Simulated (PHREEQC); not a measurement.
0.016 g of hydrous ferric oxide (600 m²/g; 0.2 weak and 0.005 strong sites per Fe, Dzombak-Morel constants, diffuse double layer) in 1 kg of water with 0.3 mol/kgw of an inert sodium salt and 6.3e-07 mol CdCl2 and 3.5e-05 mol Ag2SO4, at 25 °C; the pH is set by adding NaOH or the inert anion's acid. Oxygen alone is held at its pressure in air (log pO2 = -0.68). No CO2 enters from the air. No solid was allowed to form.

Computed with PHREEQC (ion-association model, wateq4f.dat).

Task: Predict Cd sorbed (%), Ag sorbed (%), surface charge σ (C/m²) at pH = 4, 7.33, 9.33, 11.33, 12.

Result: 
| pH | Cd sorbed (%) | Ag sorbed (%) | surface charge σ (C/m²) |
|---|---|---|---|
| 4 | 0.0 | 0.0 | 0.281 |
| 7.33 | 19.4 | 1.3 | 0.044 |
| 9.33 | 98.7 | 13.4 | -0.064 |
| 11.33 | 93.0 | 33.3 | -0.117 |
| 12 | 63.4 | 29.8 | -0.150 |

Along this series the solution becomes supersaturated in solids that the run did not let form, among them Ag2O.
